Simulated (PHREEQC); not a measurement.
Part of a PHREEQC output (ion-association model, wateq4f.dat) (species under 1e-09 mol/kgw left out):

```
Initial solution 1.

-----------------------------Solution composition------------------------------

	Elements           Molality       Moles

	Cl                6.900e-02   6.900e-02
	Fe(3)             2.300e-02   2.300e-02
	Mn(2)             1.900e-02   1.900e-02
	N(5)              1.500e-02   1.500e-02
	S(6)              1.900e-02   1.900e-02

----------------------------Description of solution----------------------------

                                       pH  =   1.934      Charge balance
                                       pe  =   4.000
                        Activity of water  =   0.998
                 Ionic strength (mol/kgw)  =   1.286e-01
                       Mass of water (kg)  =   1.000e+00
                 Total alkalinity (eq/kg)  =  -6.100e-02
                       Temperature (°C)  =  20.00
                  Electrical balance (eq)  =   6.740e-13
 Percent error, 100*(Cat-|An|)/(Cat+|An|)  =   0.00
                               Iterations  =  13
                                  Total H  = 1.110306e+02
                                  Total O  = 5.562878e+01

----------------------------Distribution of species----------------------------

                                               Log       Log       Log    mole V
   Species          Molality    Activity  Molality  Activity     Gamma  cm³/mol

   H+              1.426e-02   1.164e-02    -1.846    -1.934    -0.088      0.00
   H2O             5.551e+01   9.976e-01     1.744    -0.001     0.000     18.05
Cl            6.900e-02
   Cl-             6.378e-02   4.766e-02    -1.195    -1.322    -0.127     (0)
   FeCl+2          2.946e-03   1.029e-03    -2.531    -2.988    -0.457     (0)
   MnCl+           1.551e-03   1.192e-03    -2.809    -2.924    -0.114     (0)
   FeCl2+          3.344e-04   2.572e-04    -3.476    -3.590    -0.114     (0)
   MnCl2           2.408e-05   2.480e-05    -4.618    -4.606     0.013     (0)
   FeCl3           1.190e-06   1.226e-06    -5.924    -5.912     0.013     (0)
   MnCl3-          4.235e-07   3.255e-07    -6.373    -6.487    -0.114     (0)
Fe(3)         2.300e-02
   FeSO4+          1.186e-02   9.117e-03    -1.926    -2.040    -0.114     (0)
   Fe+3            5.216e-03   8.397e-04    -2.283    -3.076    -0.793     (0)
   FeCl+2          2.946e-03   1.029e-03    -2.531    -2.988    -0.457     (0)
   FeOH+2          9.861e-04   3.443e-04    -3.006    -3.463    -0.457     (0)
   FeHSO4+2        8.168e-04   2.859e-04    -3.088    -3.544    -0.456     (0)
   FeCl2+          3.344e-04   2.572e-04    -3.476    -3.590    -0.114     (0)
   Fe(SO4)2-       2.817e-04   2.167e-04    -3.550    -3.664    -0.114     (0)
   Fe2(OH)2+4      2.623e-04   3.938e-06    -3.581    -5.405    -1.824     (0)
   Fe(OH)2+        1.040e-05   8.056e-06    -4.983    -5.094    -0.111     (0)
   Fe3(OH)4+5      7.491e-06   1.060e-08    -5.125    -7.975    -2.849     (0)
   FeCl3           1.190e-06   1.226e-06    -5.924    -5.912     0.013     (0)
Mn(2)         1.900e-02
   Mn+2            1.636e-02   6.141e-03    -1.786    -2.212    -0.425     (0)
   MnCl+           1.551e-03   1.192e-03    -2.809    -2.924    -0.114     (0)
   MnSO4           1.066e-03   1.098e-03    -2.972    -2.959     0.013     (0)
   MnCl2           2.408e-05   2.480e-05    -4.618    -4.606     0.013     (0)
   Mn(NO3)2        2.911e-06   2.998e-06    -5.536    -5.523     0.013     (0)
   MnCl3-          4.235e-07   3.255e-07    -6.373    -6.487    -0.114     (0)
N(5)          1.500e-02
   NO3-            1.499e-02   1.101e-02    -1.824    -1.958    -0.134     (0)
   Mn(NO3)2        2.911e-06   2.998e-06    -5.536    -5.523     0.013     (0)
S(6)          1.900e-02
   FeSO4+          1.186e-02   9.117e-03    -1.926    -2.040    -0.114     (0)
   SO4-2           3.212e-03   1.108e-03    -2.493    -2.955    -0.462     (0)
   HSO4-           1.482e-03   1.127e-03    -2.829    -2.948    -0.119     (0)
   MnSO4           1.066e-03   1.098e-03    -2.972    -2.959     0.013     (0)
   FeHSO4+2        8.168e-04   2.859e-04    -3.088    -3.544    -0.456     (0)
   Fe(SO4)2-       2.817e-04   2.167e-04    -3.550    -3.664    -0.114     (0)

------------------------------Saturation indices-------------------------------

  Phase               SI** log IAP   log K(293 K,   1 atm)

  Birnessite      -30.08     13.52   43.60  MnO2
  Fe(OH)2.7Cl.3     4.79      1.75   -3.04  Fe(OH)2.7Cl0.3
  Fe(OH)3(a)       -2.17      2.72    4.89  Fe(OH)3
  Goethite          3.54      2.72   -0.82  FeOOH
  H2(g)           -11.87    -15.00   -3.13  H2
  H2O(g)           -1.64     -0.00    1.64  H2O
  Hausmannite     -45.46     16.83   62.29  Mn3O4
  Hematite          9.07      5.45   -3.62  Fe2O3
  JarositeH        -0.78     -5.48   -4.70  (H3O)Fe3(SO4)2(OH)6
  Maghemite        -0.94      5.45    6.39  Fe2O3
  Manganite       -17.75      7.59   25.34  MnOOH
  MnCl2:4H2O       -7.35     -4.86    2.49  MnCl2:4H2O
  MnSO4            -8.03     -5.17    2.86  MnSO4
  Nsutite         -29.04     13.52   42.56  MnO2
  O2(g)           -61.18    -64.03   -2.85  O2
  Pyrochroite     -13.55      1.65   15.20  Mn(OH)2
  Pyrolusite      -28.67     13.52   42.19  MnO2

**For a gas, SI = log10(fugacity). Fugacity = pressure * phi / 1 atm.
  For ideal gases, phi = 1.
```

Question: What share of the Cl does its main species hold, and what mean charge does dissolved Cl carry?

Answer: Cl- holds 92 % of the Cl; over all its species the charge per Cl is -0.81.

No solid was allowed to form. Examples of supersaturated solids here: Hematite (slow to form), Goethite (slow to form). Others may be too. Rows of some solids may be left out of the saturation table. The pe isn't typed and stays at its default of 4, so the indices of metals, sulfur and redox gases mean little.
